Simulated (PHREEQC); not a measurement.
**Reverse-osmosis reject: speciation**

A made-up water analysis in mg/L, 25 °C, pH 6.5, pe 11.8:

```json
[
 {"constituent": "Na", "mg/L": "2410"},
 {"constituent": "K", "mg/L": "260"},
 {"constituent": "Ca", "mg/L": "370"},
 {"constituent": "Mg", "mg/L": "98.8"},
 {"constituent": "Cl", "mg/L": "3780"},
 {"constituent": "S(6) as SO4", "mg/L": "1040"},
 {"constituent": "Alkalinity as HCO3", "mg/L": "125"},
 {"constituent": "Ba", "mg/L": "2.75"},
 {"constituent": "Zn", "mg/L": "26.5"}
]
```

Valence states are taken as typed.

Computed with PHREEQC (ion-association model, phreeqc.dat).

This is a speciation only: nothing precipitates in the calculation.

Problem. Predict the ionic strength, charge-balance error.

Solution. ionic strength 0.149 mol/kgw; charge-balance error 3.3 %.

Problem. In which forms is Mg present?

Solution. Mg+2 82 %, MgSO4 17 %, MgHCO3+ 0.7 % of the Mg.

Saturation is exceeded, for instance for Barite; the values hold only as long as no solid forms.
